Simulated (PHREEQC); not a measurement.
Part of a PHREEQC output (ion-association model, phreeqc.dat) (species under 1e-09 mol/kgw left out):

```
Initial solution 1.

-----------------------------Solution composition------------------------------

	Elements           Molality       Moles

	Mg                4.800e-03   4.800e-03
	S(6)              1.358e-01   1.358e-01
	Zn                1.200e-01   1.200e-01

----------------------------Description of solution----------------------------

                                       pH  =   2.241      Charge balance
                                       pe  =   4.000
    Specific Conductance (µS/cm,  47°C)  = 16354
                        Density (g/cm³)  =   1.00936
                               Volume (L)  =   1.01156
                        Activity of water  =   0.997
                 Ionic strength (mol/kgw)  =   2.514e-01
                       Mass of water (kg)  =   1.000e+00
                 Total alkalinity (eq/kg)  =  -2.200e-02
                       Temperature (°C)  =  47.00
                  Electrical balance (eq)  =  -1.285e-11
 Percent error, 100*(Cat-|An|)/(Cat+|An|)  =  -0.00
                               Iterations  =  14
                                  Total H  = 1.110344e+02
                                  Total O  = 5.604942e+01

----------------------------Distribution of species----------------------------

                                               Log       Log       Log    mole V
   Species          Molality    Activity  Molality  Activity     Gamma  cm³/mol

   H+              7.337e-03   5.740e-03    -2.134    -2.241    -0.107      0.00
   H2O             5.551e+01   9.967e-01     1.744    -0.001     0.000     18.21
Mg            4.800e-03
   MgSO4           2.743e-03   2.906e-03    -2.562    -2.537     0.025      6.47
   Mg+2            2.057e-03   6.417e-04    -2.687    -3.193    -0.506    -21.48
S(6)          1.358e-01
   ZnSO4           4.635e-02   4.911e-02    -1.334    -1.309     0.025     19.04
   SO4-2           4.450e-02   1.140e-02    -1.352    -1.943    -0.592     18.19
   HSO4-           1.466e-02   1.069e-02    -1.834    -1.971    -0.137     41.71
   Zn(SO4)2-2      1.377e-02   3.886e-03    -1.861    -2.411    -0.549      3.68
   MgSO4           2.743e-03   2.906e-03    -2.562    -2.537     0.025      6.47
Zn            1.200e-01
   Zn+2            5.988e-02   1.570e-02    -1.223    -1.804    -0.581    -25.51
   ZnSO4           4.635e-02   4.911e-02    -1.334    -1.309     0.025     19.04
   Zn(SO4)2-2      1.377e-02   3.886e-03    -1.861    -2.411    -0.549      3.68
   ZnOH+           1.940e-08   1.414e-08    -7.712    -7.850    -0.137     (0)

------------------------------Saturation indices-------------------------------

  Phase               SI** log IAP   log K(320 K,   1 atm)

  H2(g)           -12.59    -15.72   -3.13  H2
  H2O(g)           -0.98     -0.00    0.98  H2O
  O2(g)           -51.31    -54.33   -3.02  O2
  Zn(OH)2(e)       -8.82      2.68   11.50  Zn(OH)2

**For a gas, SI = log10(fugacity). Fugacity = pressure * phi / 1 atm.
  For ideal gases, phi = 1.
```

Task: What share of the Mg does its main species hold, and what mean charge does dissolved Mg carry?

Result: MgSO4 holds 57 % of the Mg; over all its species the charge per Mg is 0.86.

Precipitation was switched off in this run. Species that the database lacks are ignored. At this temperature some constants are extrapolated from 25 °C, and those without enthalpy data are left unchanged. Rows of some solids may be left out of the saturation table. The pe isn't typed and stays at its default of 4, so the indices of metals, sulfur and redox gases mean little. The printed conductance leaves out ions that have no diffusion coefficient in the database. Solids whose constants lack an enthalpy keep their 25 °C log K in the table.
